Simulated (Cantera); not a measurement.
**Silicon etching in halogen gases: Si + HBr + Br2**

A closed system holds: 1 mol Si, 5.8 mol HBr, 1.6 mol Br2, at 10.0 Torr.

Method: chemical equilibrium by Gibbs-energy minimisation in Cantera with the NASA 1993 tables (ideal gas, pure condensed phases). Candidate condensed phases: Br2, Si; 19 gas species. The tables' values for SiBr3 are old estimates; treat these amounts as uncertain. The numbers say what is thermodynamically allowed, not how fast it happens.

| T (K) | x HBr | x SiBr4 | x Br | x H2 | x SiBr2 | x SiBr3 |
|---|---|---|---|---|---|---|
| 773 | 0.781 | 0.156 | 4.94e-7 | 0.0625 | 1.71e-10 | 1.06e-7 |
| 848 | 0.781 | 0.156 | 3.96e-6 | 0.0625 | 8.25e-9 | 1.15e-6 |
| 923 | 0.781 | 0.156 | 2.27e-5 | 0.0625 | 2.09e-7 | 8.36e-6 |
| 998 | 0.781 | 0.156 | 0.000100 | 0.0625 | 3.22e-6 | 4.49e-5 |
| 1073 | 0.781 | 0.156 | 0.000362 | 0.0625 | 3.35e-5 | 0.000189 |
| 1148 | 0.781 | 0.155 | 0.00111 | 0.0623 | 0.000253 | 0.000656 |
| 1223 | 0.780 | 0.152 | 0.00298 | 0.0612 | 0.00144 | 0.00190 |
| 1298 | 0.781 | 0.144 | 0.00738 | 0.0569 | 0.00603 | 0.00454 |
| 1373 | 0.783 | 0.125 | 0.0176 | 0.0475 | 0.0175 | 0.00849 |
| 1448 | 0.777 | 0.0974 | 0.0401 | 0.0362 | 0.0364 | 0.0125 |
| 1523 | 0.750 | 0.0631 | 0.0817 | 0.0287 | 0.0610 | 0.0148 |
x: gas mole fraction; nothing condenses.

From 773 K to 1523 K nothing is condensed. The main Si-bearing gas is SiBr4 throughout.
